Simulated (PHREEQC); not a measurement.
Part of a PHREEQC output (ion-association model, phreeqc.dat) (species under 1e-09 mol/kgw left out):

```
Initial solution 1.

-----------------------------Solution composition------------------------------

	Elements           Molality       Moles

	C(4)              1.558e-05   1.558e-05  Equilibrium with CO2(g)
	F                 1.440e-02   1.440e-02
	K                 3.400e-03   3.400e-03
	P                 1.600e-04   1.600e-04

----------------------------Description of solution----------------------------

                                       pH  =   2.812      Charge balance
                                       pe  =   4.000
    Specific Conductance (µS/cm,  20°C)  = 922
                        Density (g/cm³)  =   0.99849
                               Volume (L)  =   1.00195
                        Activity of water  =   1.000
                 Ionic strength (mol/kgw)  =   5.053e-03
                       Mass of water (kg)  =   1.000e+00
                 Total alkalinity (eq/kg)  =  -1.116e-02
                       Total CO2 (mol/kg)  =   1.558e-05
                       Temperature (°C)  =  20.00
                  Electrical balance (eq)  =  -2.909e-16
 Percent error, 100*(Cat-|An|)/(Cat+|An|)  =  -0.00
                               Iterations  =   9
                                  Total H  = 1.110239e+02
                                  Total O  = 5.550689e+01

----------------------------Distribution of species----------------------------

                                               Log       Log       Log    mole V
   Species          Molality    Activity  Molality  Activity     Gamma  cm³/mol

   H+              1.653e-03   1.543e-03    -2.782    -2.812    -0.030      0.00
   H2O             5.551e+01   9.997e-01     1.744    -0.000     0.000     18.05
C(4)          1.558e-05
   CO2             1.557e-05   1.559e-05    -4.808    -4.807     0.001     34.19
   HCO3-           4.512e-09   4.192e-09    -8.346    -8.378    -0.032     24.32
F             1.440e-02
   HF              9.318e-03   9.329e-03    -2.031    -2.030     0.001     12.26
   F-              4.756e-03   4.406e-03    -2.323    -2.356    -0.033     -1.35
   HF2-            1.631e-04   1.512e-04    -3.788    -3.820    -0.033     21.84
K             3.400e-03
   K+              3.400e-03   3.150e-03    -2.469    -2.502    -0.033      8.87
P             1.600e-04
   H2PO4-          1.335e-04   1.240e-04    -3.875    -3.906    -0.032     33.36
   H3PO4           2.650e-05   2.653e-05    -4.577    -4.576     0.001     47.12
   HPO4-2          6.524e-09   4.849e-09    -8.186    -8.314    -0.129      7.00

------------------------------Saturation indices-------------------------------

  Phase               SI** log IAP   log K(293 K,   1 atm)

  CO2(g)           -3.40     -4.81   -1.41  CO2	 Pressure   0.0 atm, phi 1.000
  H2(g)           -13.66    -16.75   -3.09  H2
  H2O(g)           -1.63     -0.00    1.63  H2O
  O2(g)           -57.66    -60.52   -2.85  O2

**For a gas, SI = log10(fugacity). Fugacity = pressure * phi / 1 atm.
  For ideal gases, phi = 1.
```

Question: What share of the F does its main species hold, and what mean charge does dissolved F carry?

Answer: HF holds 65 % of the F; over all its species the charge per F is -0.34.

Precipitation was switched off in this run. Rows of some solids may be left out of the saturation table. The pe isn't typed and stays at its default of 4, so the indices of metals, sulfur and redox gases mean little.
